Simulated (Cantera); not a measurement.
Feed: 1 mol SiC, a varied amount of CO2, 9.1 mol N2, 0.08 mol H2O, at 1 atm.

Equilibrium computed with Cantera from the NASA thermochemical tables; the gas is ideal and each condensed phase is pure. Candidate condensed phases: C, C6H6, C7H8, C8H18, H2O, Si, SiC, SiO2, Si2N2O, Si3N4; 151 gas species. N2 is the only nitrogen source here; it is nearly inert below about 1500 K, so the nitride shown seldom forms there in practice. Mutual solubility and eutectic melting of coexisting phases are not modelled. The tables hold silica as quartz up to 1696 K and as liquid above; real silica turns to tridymite and cristobalite and melts near 1996 K. Gases not in the tables: Si(OH)4. Rates play no part.

Stable condensed phases, one row left out:

```
T in K \ n(CO2) in mol
         0.13 0.17 0.23 0.31 0.42 0.57 0.76    1  1.4  1.9  2.5  3.4  4.6
   1973     A    A    A    A    A    A    A    A    A    B    C    C    C
   1923     A    A    A    A    A    A    A    A    A    B    B    C    C
   1873     A    A    A    A    A    A    A    D    D    B    B    C    C
   1823     A    A    E    E    D    D    D    D    D    B    B    C    C
   1773     E    E    E    D    D    D    D    D    D    B    B    C    C
   1723     E    E    D    D    D    D    D    D    D    B    B    C    C
   1673     F    F    D    D    D    D    D    D    D    B    B    C    C
   1623     F    F    D    D    D    D    D    D    D    B    B    C    C
   1573     F    F    D    D    D    D    D    D    D    B    B    C    C
   1523     F    F    D    D    D    D    D    D    D    B    B    C    C
   1473     F    F    D    D    D    D    D    D    D    B    B    C    C
   1423     F    F    D    D    D    D    D    D    G    G    H    C    C
   1323     F    F    D    D    D    G    G    G    H    H    H    C    C
```

A: SiC + Si2N2O; B: SiO2 + Si2N2O; C: SiO2; D: C + Si2N2O; E: C + SiC + Si2N2O; F: C + Si2N2O + Si3N4; G: C + SiO2 + Si2N2O; H: C + SiO2.

Task: Give the row for 1373 K.

Result: 0.13: C + Si2N2O + Si3N4; 0.17: C + Si2N2O + Si3N4; 0.23: C + Si2N2O; 0.31: C + Si2N2O; 0.42: C + Si2N2O; 0.57: C + Si2N2O; 0.76: C + Si2N2O; 1: C + SiO2 + Si2N2O; 1.4: C + SiO2 + Si2N2O; 1.9: C + SiO2; 2.5: C + SiO2; 3.4: SiO2; 4.6: SiO2.
